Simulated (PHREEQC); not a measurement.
PHREEQC input (ion-association model, wateq4f.dat):

```
SOLUTION 1
  temp 85
  units mol/kgw
  pH 7 charge
  S(6) 0.065
  Zn 0.065
  Cl 0.000154
  Cu(2) 7.7e-05
END
```

Output (species under 1e-12 mol/kgw left out):

```
Initial solution 1.

-----------------------------Solution composition------------------------------

	Elements           Molality       Moles

	Cl                1.540e-04   1.540e-04
	Cu(2)             7.700e-05   7.700e-05
	S(6)              6.500e-02   6.500e-02
	Zn                6.500e-02   6.500e-02

----------------------------Description of solution----------------------------

                                       pH  =   4.984      Charge balance
                                       pe  =   4.000
                        Activity of water  =   0.998
                 Ionic strength (mol/kgw)  =   1.264e-01
                       Mass of water (kg)  =   1.000e+00
                 Total alkalinity (eq/kg)  =  -1.493e-15
                       Temperature (°C)  =  85.00
                  Electrical balance (eq)  =   8.956e-11
 Percent error, 100*(Cat-|An|)/(Cat+|An|)  =   0.00
                               Iterations  =  14
                                  Total H  = 1.110126e+02
                                  Total O  = 5.576628e+01

----------------------------Distribution of species----------------------------

                                               Log       Log       Log    mole V
   Species          Molality    Activity  Molality  Activity     Gamma  cm³/mol

   H+              1.301e-05   1.037e-05    -4.886    -4.984    -0.099      0.00
   OH-             4.065e-08   2.914e-08    -7.391    -7.536    -0.145     (0)
   H2O             5.551e+01   9.984e-01     1.744    -0.001     0.000     18.60
Cl            1.540e-04
   Cl-             1.228e-04   8.841e-05    -3.911    -4.053    -0.143     (0)
   ZnCl+           3.116e-05   2.264e-05    -4.506    -4.645    -0.139     (0)
   CuCl+           5.479e-08   3.982e-08    -7.261    -7.400    -0.139     (0)
   ZnOHCl          2.879e-09   2.964e-09    -8.541    -8.528     0.013     (0)
   ZnCl2           2.489e-09   2.562e-09    -8.604    -8.591     0.013     (0)
   CuCl2           3.151e-12   3.244e-12   -11.502   -11.489     0.013     (0)
Cu(2)         7.700e-05
   Cu+2            4.348e-05   1.450e-05    -4.362    -4.839    -0.477     (0)
   CuSO4           3.336e-05   3.435e-05    -4.477    -4.464     0.013     (0)
   CuCl+           5.479e-08   3.982e-08    -7.261    -7.400    -0.139     (0)
   Cu2(OH)2+2      4.012e-08   1.215e-08    -7.397    -7.915    -0.519     (0)
   CuOH+           1.921e-08   1.396e-08    -7.716    -7.855    -0.139     (0)
   Cu(OH)2         2.728e-09   2.808e-09    -8.564    -8.552     0.013     (0)
   CuCl2           3.151e-12   3.244e-12   -11.502   -11.489     0.013     (0)
S(6)          6.500e-02
   ZnSO4           2.890e-02   2.976e-02    -1.539    -1.526     0.013     (0)
   SO4-2           2.708e-02   8.217e-03    -1.567    -2.085    -0.518     (0)
   Zn(SO4)2-2      4.467e-03   1.353e-03    -2.350    -2.869    -0.519     (0)
   HSO4-           5.329e-05   3.921e-05    -4.273    -4.407    -0.133     (0)
   CuSO4           3.336e-05   3.435e-05    -4.477    -4.464     0.013     (0)
Zn            6.500e-02
   Zn+2            3.153e-02   1.052e-02    -1.501    -1.978    -0.477     (0)
   ZnSO4           2.890e-02   2.976e-02    -1.539    -1.526     0.013     (0)
   Zn(SO4)2-2      4.467e-03   1.353e-03    -2.350    -2.869    -0.519     (0)
   ZnOH+           6.615e-05   4.907e-05    -4.179    -4.309    -0.130     (0)
   ZnCl+           3.116e-05   2.264e-05    -4.506    -4.645    -0.139     (0)
   ZnOHCl          2.879e-09   2.964e-09    -8.541    -8.528     0.013     (0)
   ZnCl2           2.489e-09   2.562e-09    -8.604    -8.591     0.013     (0)
   Zn(OH)2         1.192e-09   1.227e-09    -8.924    -8.911     0.013     (0)

------------------------------Saturation indices-------------------------------

  Phase               SI** log IAP   log K(358 K,   1 atm)

  Antlerite        -4.96      3.33    8.29  Cu3(OH)4SO4
  Atacamite        -3.83      1.22    5.04  Cu2(OH)3Cl
  Bianchite        -2.28     -4.07   -1.78  ZnSO4:6H2O
  Brochantite      -6.88      8.46   15.34  Cu4(OH)6SO4
  Chalcanthite     -4.46     -6.93   -2.46  CuSO4:5H2O
  Cu(OH)2          -1.64      5.13    6.77  Cu(OH)2
  CuOCuSO4         -8.96     -1.79    7.16  CuO:CuSO4
  CuSO4            -7.71     -6.92    0.78  CuSO4
  Goslarite        -2.51     -4.07   -1.55  ZnSO4:7H2O
  H2(g)           -17.97    -21.33   -3.37  H2
  H2O(g)           -0.22     -0.00    0.22  H2O
  Langite          -3.47      8.46   11.93  Cu4(OH)6SO4:H2O
  Melanothallite  -15.16    -12.95    2.22  CuCl2
  O2(g)           -30.48    -33.59   -3.11  O2
  Tenorite         -0.62      5.13    5.75  CuO
  Zincite(c)       -0.47      7.99    8.46  ZnO
  Zincosite        -4.72     -4.06    0.65  ZnSO4
  Zn(OH)2-a        -4.46      7.99   12.45  Zn(OH)2
  Zn(OH)2-b        -3.76      7.99   11.75  Zn(OH)2
  Zn(OH)2-c        -4.21      7.99   12.20  Zn(OH)2
  Zn(OH)2-e        -3.51      7.99   11.50  Zn(OH)2
  Zn(OH)2-g        -3.72      7.99   11.71  Zn(OH)2
  Zn2(OH)2SO4      -3.57      3.93    7.50  Zn2(OH)2SO4
  Zn2(OH)3Cl       -8.26      6.94   15.20  Zn2(OH)3Cl
  Zn3O(SO4)2      -11.54     -0.14   11.41  ZnO:2ZnSO4
  Zn4(OH)6SO4      -8.50     19.90   28.40  Zn4(OH)6SO4
  Zn5(OH)8Cl2     -16.63     21.87   38.50  Zn5(OH)8Cl2
  ZnCl2           -14.97    -10.09    4.88  ZnCl2
  ZnMetal         -31.22     -9.98   21.24  Zn
  ZnO(a)           -3.32      7.99   11.31  ZnO
  ZnSO4:H2O        -2.19     -4.06   -1.88  ZnSO4:H2O

**For a gas, SI = log10(fugacity). Fugacity = pressure * phi / 1 atm.
  For ideal gases, phi = 1.
```

This is a speciation only: nothing precipitates in the calculation. Complexes and solids missing from the database can't appear. At this temperature some constants are extrapolated from 25 °C, and those without enthalpy data are left unchanged. Rows of some solids may be left out of the saturation table. The pe isn't typed and stays at its default of 4, so the indices of metals, sulfur and redox gases mean little. Solids whose constants lack an enthalpy keep their 25 °C log K in the table.
